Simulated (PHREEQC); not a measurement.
A solution holds 0.0018 mol/kgw NH4HS and 1.5e-05 mol/kgw NaAsO2, at 25 °C. It is in equilibrium with CO2 at log p = 0 (atm). Otherwise closed; pH follows from the charge balance.

All values are PHREEQC results (ion-association model, wateq4f.dat), not measurements.

| quantity | before | after |
|---|---|---|
| ionic strength (mol/kgw) | 0.00182 | 0.00183 |
| HCO3- (mol/kgw) | 0.00179 | 0.00180 |
| NaHCO3 (mol/kgw) | 1.37e-8 | 1.39e-8 |
| CO3-2 (mol/kgw) | 1.08e-8 | 5.08e-9 |
| H3AsO3 (mol/kgw) | 2.73e-9 | 1.40e-8 |
| SI of Nahcolite (NaHCO3) | -7.07 | -6.86 |
| SI of Arsenolite (As2O3) | -15.75 | -13.95 |

### Question
What was changed between the two runs?
A) diluted 100-fold with water
B) temperature from 25 to 5 °C
C) NaAsO2 from 1.5e-05 to 1.5e-06 mol/kgw
D) diluted 10-fold with water
E) NH4HS left out

### Answer
B, temperature from 25 to 5 °C

Precipitation was switched off in this run. Some of these states are supersaturated (in Orpiment (slow to form), As2S3(am), for instance). At this temperature some constants are extrapolated from 25 °C, and those without enthalpy data are left unchanged.
